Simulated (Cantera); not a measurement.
**Adiabatic ignition**

An adiabatic, constant-volume homogeneous reactor starts with 10.5 % C2H4, 18.9 % O2, 70.6 % N2, at 1100 K and 2.90 bar.

Cantera simulation using GRI-Mech 3.0 (53 species, 325 reactions); the numbers are that mechanism's predictions, not measurements. GRI-Mech 3.0 was tuned for natural gas; its chemistry of ethylene as a main component is partial and can be far from experiment. Above 3000 K some thermodynamic fits are extrapolated.

| t (s) | T (K) | P (bar) | x C2H4 | x O2 | x C2H | x HCO | x CH2CO |
|---|---|---|---|---|---|---|---|
| 9.00e-6 | 1100 | 2.90 | 0.105 | 0.189 | <1e-12 | <1e-12 | <1e-12 |
| 2.06e-5 | 1100 | 2.90 | 0.105 | 0.189 | <1e-12 | <1e-12 | <1e-12 |
| 4.73e-5 | 1100 | 2.90 | 0.105 | 0.189 | <1e-12 | <1e-12 | <1e-12 |
| 0.000109 | 1100 | 2.90 | 0.105 | 0.189 | <1e-12 | <1e-12 | 2.47e-12 |
| 0.000249 | 1100 | 2.90 | 0.105 | 0.189 | <1e-12 | <1e-12 | 8.06e-12 |
| 0.000571 | 1100 | 2.90 | 0.105 | 0.189 | <1e-12 | <1e-12 | 2.79e-11 |
| 0.00131 | 1100 | 2.90 | 0.105 | 0.189 | <1e-12 | <1e-12 | 1.04e-10 |
| 0.00300 | 1100 | 2.90 | 0.105 | 0.189 | <1e-12 | <1e-12 | 5.57e-10 |
| 0.00688 | 1100 | 2.90 | 0.105 | 0.189 | <1e-12 | <1e-12 | 1.03e-8 |
| 0.0158 | 3002 | 9.03 | <1e-12 | 0.000517 | <1e-12 | 1.48e-6 | <1e-12 |
| 0.0362 | 3002 | 9.03 | <1e-12 | 0.000517 | <1e-12 | 1.48e-6 | <1e-12 |
| 0.0829 | 3002 | 9.03 | <1e-12 | 0.000517 | <1e-12 | 1.48e-6 | <1e-12 |
| 0.190 | 3002 | 9.03 | <1e-12 | 0.000517 | <1e-12 | 1.48e-6 | <1e-12 |
| 0.436 | 3002 | 9.03 | <1e-12 | 0.000517 | <1e-12 | 1.48e-6 | <1e-12 |
| 1.00 | 3002 | 9.03 | <1e-12 | 0.000517 | <1e-12 | 1.48e-6 | <1e-12 |
x: mole fraction; the columns are a selection and need not sum to one.

```
Quantity                                                               Value
---------------------------------  -----------------------------------------
time of steepest temperature rise                                    12.8 ms
temperature at 1.00 s                                                 3002 K
equilibrium temperature                                               3002 K
x(C2H4) at 1.00 s                      <1e-12 (gas-phase equilibrium <1e-12)
x(O2) at 1.00 s                    0.000517 (gas-phase equilibrium 0.000517)
x(C2H) at 1.00 s                       <1e-12 (gas-phase equilibrium <1e-12)
```
